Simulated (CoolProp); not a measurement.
A single-stage vapour-compression cycle with the fluid: evaporating at 290.15 K (dew point), condensing at 348.15 K (bubble point), superheat 2 K, subcooling 8 K, compressor efficiency 0.8, no pressure losses. The same conditions are run with several fluids, on thermodynamics alone (safety and materials aside).

Computed with CoolProp (reference Helmholtz-energy equation of state of each fluid (R236EA: Rui 2013; R1336mzz(E): Akasaka 2023; n-perfluoropentane: Gao 2022; R1234yf: Lemmon 2022; isobutene: Lemmon 2005; 1-butene: Lemmon 2005)).

Question: Rank R236EA, R1336mzz(E), n-perfluoropentane, R1234yf, isobutene, 1-butene by cooling COP, highest first.

Answer: 1-butene (3.19), isobutene (3.16), R236EA (2.99), R1336mzz(E) (2.92), R1234yf (2.58), n-perfluoropentane (2.45)

| fluid | pressure ratio | discharge temperature (K) | refrigerating effect (kJ/kg) | volumetric capacity (kJ/m³) |
|---|---|---|---|---|
| R236EA | 5.75 | 348.1 | 96.9 | 993 |
| R1336mzz(E) | 5.82 | 348.1 | 86.7 | 903 |
| n-perfluoropentane | 6.63 | 348.1 | 41.6 | 324 |
| R1234yf | 4.19 | 352.5 | 79.6 | 2360 |
| isobutene | 4.63 | 353.0 | 246 | 1460 |
| 1-butene | 4.64 | 355.0 | 251 | 1450 |

The compression ends wet for: R236EA; R1336mzz(E); n-perfluoropentane.
